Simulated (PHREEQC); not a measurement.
Part of a PHREEQC output (ion-association model, wateq4f.dat) (species under 1e-09 mol/kgw left out):

```
Initial solution 1.

-----------------------------Solution composition------------------------------

	Elements           Molality       Moles

	B                 9.500e-05   9.500e-05
	K                 7.500e-05   7.500e-05
	N(-3)             8.600e-02   8.600e-02
	S(6)              4.308e-02   4.308e-02

----------------------------Description of solution----------------------------

                                       pH  =   4.546      Charge balance
                                       pe  =   4.000
                        Activity of water  =   0.998
                 Ionic strength (mol/kgw)  =   1.068e-01
                       Mass of water (kg)  =   1.000e+00
                 Total alkalinity (eq/kg)  =  -7.500e-05
                       Temperature (°C)  =  25.00
                  Electrical balance (eq)  =  -8.897e-12
 Percent error, 100*(Cat-|An|)/(Cat+|An|)  =  -0.00
                               Iterations  =   8
                                  Total H  = 1.113568e+02
                                  Total O  = 5.567880e+01

----------------------------Distribution of species----------------------------

                                               Log       Log       Log    mole V
   Species          Molality    Activity  Molality  Activity     Gamma  cm³/mol

   H+              3.457e-05   2.844e-05    -4.461    -4.546    -0.085      0.00
   H2O             5.551e+01   9.980e-01     1.744    -0.001     0.000     18.07
B             9.500e-05
   H3BO3           9.500e-05   9.736e-05    -4.022    -4.012     0.011     (0)
   H2BO3-          2.666e-09   1.970e-09    -8.574    -8.706    -0.131     (0)
K             7.500e-05
   K+              6.951e-05   5.278e-05    -4.158    -4.278    -0.120     (0)
   KSO4-           5.493e-06   4.308e-06    -5.260    -5.366    -0.106     (0)
N(-3)         8.600e-02
   NH4+            7.482e-02   5.818e-02    -1.126    -1.235    -0.109     (0)
   NH4SO4-         1.118e-02   8.706e-03    -1.952    -2.060    -0.108     (0)
   NH3             1.166e-06   1.166e-06    -5.933    -5.933     0.000     (0)
S(6)          4.308e-02
   SO4-2           3.185e-02   1.162e-02    -1.497    -1.935    -0.438     (0)
   NH4SO4-         1.118e-02   8.706e-03    -1.952    -2.060    -0.108     (0)
   HSO4-           4.160e-05   3.212e-05    -4.381    -4.493    -0.112     (0)
   KSO4-           5.493e-06   4.308e-06    -5.260    -5.366    -0.106     (0)

------------------------------Saturation indices-------------------------------

  Phase               SI** log IAP   log K(298 K,   1 atm)

  H2(g)           -17.09    -20.24   -3.15  H2
  H2O(g)           -1.51     -0.00    1.51  H2O
  NH3(g)           -7.70     -5.93    1.77  NH3
  O2(g)           -49.00    -51.90   -2.89  O2

**For a gas, SI = log10(fugacity). Fugacity = pressure * phi / 1 atm.
  For ideal gases, phi = 1.
```

### Question
What share of the K does its main species hold, and what mean charge does dissolved K carry?

### Answer
K+ holds 93 % of the K; over all its species the charge per K is 0.85.

Precipitation was switched off in this run. Rows of some solids may be left out of the saturation table. The pe isn't typed and stays at its default of 4, so the indices of metals, sulfur and redox gases mean little.
